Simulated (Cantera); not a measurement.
An isothermal, constant-pressure homogeneous reactor starts with CH4 : CO2 : N2 = 1 : 2.6 : 0.09 (molar parts), at 1825 K and 101000 Pa.

Computed with Cantera and GRI-Mech 3.0 (53 species, 325 reactions).

One state of this run: x CH4 = 0.00850; x CO2 = 0.210; x H2 = 0.107; x HO2 = 9.77e-12; x CH2O = 1.23e-5; x O2 = 5.50e-9. x: mole fraction; the columns are a selection and need not sum to one.

Problem. Which value of t (s) does it belong to?
A) 0.000350
B) 0.0269
C) 0.0554
D) 4.00e-5

Solution. B, 0.0269
